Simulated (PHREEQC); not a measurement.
TMAH is added in steps, without added water, to 1 kg of water holding 0.052 mol NH4HF2, 0.00013 mol H2SiF6, 0.24 mol H3PO4 and 0.002 mol H2SO4, at 20 °C. Oxygen is held at 0.21 atm. The system is closed to CO2. No solid was allowed to form.

Base run: PHREEQC, ion-association model, wateq4f.dat. Each further column changes one thing. The table gives pH.

| TMAH added (mol) | base | database phreeqc.dat | Debye-Hückel limiting law | metal-ligand complexes left out | Davies equation for every ion |
|---|---|---|---|---|---|
| 0 | 1.66 | 1.65 | 1.65 | 1.66 | 1.67 |
| 0.1062 | 2.22 | 2.19 | 2.16 | 2.22 | 2.22 |
| 0.2125 | 2.93 | 2.88 | 2.84 | 2.93 | ___ |
| 0.3187 | 5.76 | 5.76 | 5.29 | 5.76 | 5.83 |
| 0.425 | 6.75 | 6.75 | 6.10 | 6.75 | 6.89 |
| 0.5312 | 8.14 | 8.18 | ___ | 8.14 | 8.30 |
| 0.6375 | 10.86 | 10.66 | 9.47 | 10.86 | 11.27 |
| 0.7438 | 11.61 | 11.37 | 9.86 | 11.61 | ___ |
| 0.85 | 12.49 | 12.41 | 11.88 | 12.49 | 12.88 |

### Question
Complete the blanks.

### Answer

- 0.2125, Davies equation for every ion: 2.95
- 0.5312, Debye-Hückel limiting law: 7.41
- 0.7438, Davies equation for every ion: 12.17

In at least one series the solution becomes supersaturated in solids that the run did not let form, among them Quartz. The ionic strength passes 0.7 mol/kgw, the rough limit of the ion-association models, in part of: base; database phreeqc.dat; Debye-Hückel limiting law; metal-ligand complexes left out; Davies equation for every ion. (CH3)4N+ isn't in the database: it is added as a free cation with an ion size of 4 Å. wateq4f.dat counts part of the HF as a dimer, H2F2, which phreeqc.dat doesn't know; its constant is uncertain. H3PO4, which wateq4f.dat lacks, is added to it with the constant of phreeqc.dat. SiF6-2 is the database's only silicon fluoride. phreeqc.dat and wateq4f.dat share most of their constants, so their agreement is no independent check.
